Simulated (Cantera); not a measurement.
Standard-state values (1 bar) from the NASA 1993 polynomials, evaluated with Cantera. Values are per mole of reaction as written; species without (g) are pure solids or liquids, kept so even where they would boil at 1 bar. VN, VO: taken at fixed stoichiometry.

4 NO₂(g) + 6 NH₃(g) + 10 VO = 9 H₂O₂(g) + 10 VN, with ΔH° = 1058.3 kJ and ΔS° = -24.8 J/K at 300 K.

### Question
How far is the shortcut ΔG° ≈ ΔH°(300 K) − T·ΔS°(300 K) from the full temperature-dependent value at 350, 550, 750, 950, 1150 K?

### Answer
| T (K) | shortcut (kJ) | full (kJ) | difference (kJ) | difference in log10 K |
|---|---|---|---|---|
| 350 | 1067.0 | 1067.2 | -0.2 | 0.03 |
| 550 | 1071.9 | 1075.5 | -3.6 | 0.34 |
| 750 | 1076.9 | 1086.3 | -9.4 | 0.65 |
| 950 | 1081.8 | 1099.0 | -17.2 | 0.94 |
| 1150 | 1086.8 | 1113.9 | -27.1 | 1.23 |
The shortcut ignores the heat-capacity change of the reaction.
